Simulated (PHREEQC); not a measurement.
PHREEQC input (ion-association model, phreeqc.dat):

```
SOLUTION 1
  temp 25
  units mmol/kgw
  pH 7 charge
  Cl 94
  Mg 47.61
  S(6) 0.61
END
```

Output (species under 1e-12 mol/kgw left out):

```
Initial solution 1.

-----------------------------Solution composition------------------------------

	Elements           Molality       Moles

	Cl                9.400e-02   9.400e-02
	Mg                4.761e-02   4.761e-02
	S(6)              6.100e-04   6.100e-04

----------------------------Description of solution----------------------------

                                       pH  =   6.558      Charge balance
                                       pe  =   4.000
    Specific Conductance (µS/cm,  25°C)  = 9145
                        Density (g/cm³)  =   1.00084
                               Volume (L)  =   1.00371
                        Activity of water  =   0.998
                 Ionic strength (mol/kgw)  =   1.421e-01
                       Mass of water (kg)  =   1.000e+00
                 Total alkalinity (eq/kg)  =   1.368e-17
                       Temperature (°C)  =  25.00
                  Electrical balance (eq)  =  -1.489e-16
 Percent error, 100*(Cat-|An|)/(Cat+|An|)  =  -0.00
                               Iterations  =   5
                                  Total H  = 1.110124e+02
                                  Total O  = 5.550866e+01

----------------------------Distribution of species----------------------------

                                               Log       Log       Log    mole V
   Species          Molality    Activity  Molality  Activity     Gamma  cm³/mol

   H+              3.411e-07   2.767e-07    -6.467    -6.558    -0.091      0.00
   OH-             4.970e-08   3.650e-08    -7.304    -7.438    -0.134     -3.63
   H2O             5.551e+01   9.976e-01     1.744    -0.001     0.000     18.07
Cl            9.400e-02
   Cl-             9.400e-02   6.965e-02    -1.027    -1.157    -0.130     18.39
Mg            4.761e-02
   Mg+2            4.726e-02   1.760e-02    -1.325    -1.754    -0.429    -21.03
   MgSO4           3.471e-04   3.587e-04    -3.460    -3.445     0.014      5.84
   MgOH+           2.945e-07   2.304e-07    -6.531    -6.637    -0.107     (0)
S(6)          6.100e-04
   MgSO4           3.471e-04   3.587e-04    -3.460    -3.445     0.014      5.84
   SO4-2           2.629e-04   8.693e-05    -3.580    -4.061    -0.481     15.82
   HSO4-           3.067e-09   2.338e-09    -8.513    -8.631    -0.118     40.59

------------------------------Saturation indices-------------------------------

  Phase               SI** log IAP   log K(298 K,   1 atm)

  H2(g)           -21.17    -24.27   -3.10  H2
  H2O(g)           -1.50     -0.00    1.50  H2O
  O2(g)           -40.96    -43.85   -2.89  O2

**For a gas, SI = log10(fugacity). Fugacity = pressure * phi / 1 atm.
  For ideal gases, phi = 1.
```

No solid was allowed to form. Rows of some solids may be left out of the saturation table. The pe isn't typed and stays at its default of 4, so the indices of metals, sulfur and redox gases mean little.
